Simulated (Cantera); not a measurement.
A closed system holds: 1 mol Ti(NMe2)4, 42 mol H2, at 1525 K and 750 Torr.

Equilibrium computed with Cantera from the NASA thermochemical tables; the gas is ideal and each condensed phase is pure. Candidate condensed phases: C, C6H6, C7H8, C8H18, Ti, TiC, TiN; 93 gas species. The feed counts by its element totals alone. TiN: taken at fixed stoichiometry. Equilibrium is a limit: real reactors are often held back by kinetics, nucleation or transport.

Base state: H2 0.971, N2 0.0270, CH4 0.00215, HCN 0.000203, H 2.33e-5, C2H2 (acetylene) 1.17e-5 (mole fractions); condensed: C(graphite) + TiN(s).

**Question.** What changes in the equilibrium state with this change: temperature from 1525 K to 1625 K?

**Answer.** 
```tsv
species	before	after
H2	0.971	0.963
N2	0.0270	0.0355
CH4	0.00215	0.00136
H	2.33e-5	6.92e-5
C2H2 (acetylene)	1.17e-5	3.42e-5
HNC	3.72e-6	1.08e-5
HCN	0.000203	0.000441
C(graphite), mol	7.87	6.89
TiN(s), mol	1.00	0
TiC(s), mol	0	1.00
```
TiC: taken at fixed stoichiometry.
